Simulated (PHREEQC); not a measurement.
Part of a PHREEQC output (ion-association model, phreeqc.dat) (species under 1e-09 mol/kgw left out):

```
Initial solution 1.

-----------------------------Solution composition------------------------------

	Elements           Molality       Moles

	Ca                1.000e-04   1.000e-04
	F                 4.300e-03   4.300e-03
	Si                2.400e-07   2.400e-07
	Tma               1.000e-04   1.000e-04

----------------------------Description of solution----------------------------

                                       pH  =   3.057      Charge balance
                                       pe  =   4.000
    Specific Conductance (µS/cm,  75°C)  = 877
                        Density (g/cm³)  =   0.99603
                               Volume (L)  =   1.00409
                        Activity of water  =   1.000
                 Ionic strength (mol/kgw)  =   1.314e-03
                       Mass of water (kg)  =   1.000e+00
                 Total alkalinity (eq/kg)  =  -4.000e-03
                       Temperature (°C)  =  75.00
                           Pressure (atm)  = 500.00
                  Electrical balance (eq)  =  -6.370e-19
 Percent error, 100*(Cat-|An|)/(Cat+|An|)  =  -0.00
                               Iterations  =  11
                                  Total H  = 1.110164e+02
                                  Total O  = 5.550622e+01

----------------------------Distribution of species----------------------------

                                               Log       Log       Log    mole V
   Species          Molality    Activity  Molality  Activity     Gamma  cm³/mol

   H+              9.137e-04   8.768e-04    -3.039    -3.057    -0.018      0.00
   H2O             5.551e+01   9.999e-01     1.744    -0.000     0.000     18.09
Ca            1.000e-04
   Ca+2            1.000e-04   8.420e-05    -4.000    -4.075    -0.075    -15.67
F             4.300e-03
   HF              3.073e-03   3.074e-03    -2.512    -2.512     0.000     14.25
   F-              1.200e-03   1.149e-03    -2.921    -2.940    -0.019     -1.18
   HF2-            1.359e-05   1.301e-05    -4.867    -4.886    -0.019     22.42
   SiF6-2          3.267e-09   2.749e-09    -8.486    -8.561    -0.075     41.01
Si            2.400e-07
   H4SiO4          2.367e-07   2.368e-07    -6.626    -6.626     0.000     49.74
   SiF6-2          3.267e-09   2.749e-09    -8.486    -8.561    -0.075     41.01
Tma           1.000e-04
   Tma+            1.000e-04   9.573e-05    -4.000    -4.019    -0.019     (0)

------------------------------Saturation indices-------------------------------

  Phase               SI** log IAP   log K(348 K, 500 atm)

  Chalcedony       -3.64     -6.63   -2.98  SiO2
  Fluorite          0.02     -9.95   -9.97  CaF2
  H2(g)           -14.32    -17.66   -3.35  H2
  H2O(g)           -0.29     -0.00    0.29  H2O
  O2(g)           -40.29    -43.63   -3.34  O2
  Quartz           -3.34     -6.63   -3.28  SiO2
  SiO2(a)          -4.16     -6.63   -2.46  SiO2

**For a gas, SI = log10(fugacity). Fugacity = pressure * phi / 1 atm.
  For ideal gases, phi = 1.
```

Q: What share of the Si does its main species hold, and what mean charge does dissolved Si carry?

A: H4SiO4 holds 99 % of the Si; over all its species the charge per Si is -0.03.

Precipitation was switched off in this run. Under pressure, the constants of complexes without a molar volume in the database are unreliable. (CH3)4N+ isn't in the database: it is added as a free cation with an ion size of 4 Å. Constants without temperature data keep their 25 °C values here. SiF6-2 is the database's only silicon fluoride. Rows of some solids may be left out of the saturation table. The pe isn't typed and stays at its default of 4, so the indices of metals, sulfur and redox gases mean little. The printed conductance leaves out ions that have no diffusion coefficient in the database. Solids whose constants lack an enthalpy keep their 25 °C log K in the table. Solids without a molar volume get a wrong pressure term in the table.
